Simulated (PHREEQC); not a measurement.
0.34 g of hydrous ferric oxide (600 m²/g; 0.2 weak and 0.005 strong sites per Fe, Dzombak-Morel constants, diffuse double layer) in 1 kg of water with 0.005 mol/kgw of an inert sodium salt and 0.0009 mmol/kgw Na2HAsO4, 0.017 mmol/kgw NaAsO2 and 0.0027 mmol/kgw PbCl2, at 25 °C; the pH is set by adding NaOH or the inert anion's acid. The system is closed to oxygen. The system is closed to CO2. No solid was allowed to form.

Base run: PHREEQC, ion-association model, wateq4f.dat. Each further column changes one thing. The table gives As sorbed (%).

| pH | base | no electrostatic term (-no_edl) | background salt from 0.005 to 0.0005 mol/kgw | oxide from 0.34 to 1.7 g/kgw |
|---|---|---|---|---|
| 3 | 44.5 | 0.0 | 70.0 | … |
| 4.33 | 82.6 | 0.0 | 86.1 | 96.5 |
| 5 | 85.6 | 0.0 | 86.9 | 97.1 |
| 5.67 | 86.7 | 0.0 | 87.2 | 97.4 |
| 7 | 87.1 | 70.9 | 87.2 | … |
| 8.33 | 85.2 | … | 85.2 | 97.1 |
| 9 | 76.7 | 62.7 | 77.2 | 95.4 |
| 9.67 | 31.0 | 0.0 | 30.4 | … |
| 11 | 0.0 | 0.0 | 0.0 | 0.0 |

Q: What belongs in the gaps?

A: 
- 3, oxide from 0.34 to 1.7 g/kgw: 87.7
- 7, oxide from 0.34 to 1.7 g/kgw: 97.5
- 8.33, no electrostatic term (-no_edl): 84.8
- 9.67, oxide from 0.34 to 1.7 g/kgw: 85.9

The database has no arsenate complexes of Pb. The oxide is taken as insoluble; below pH 4 it would dissolve.
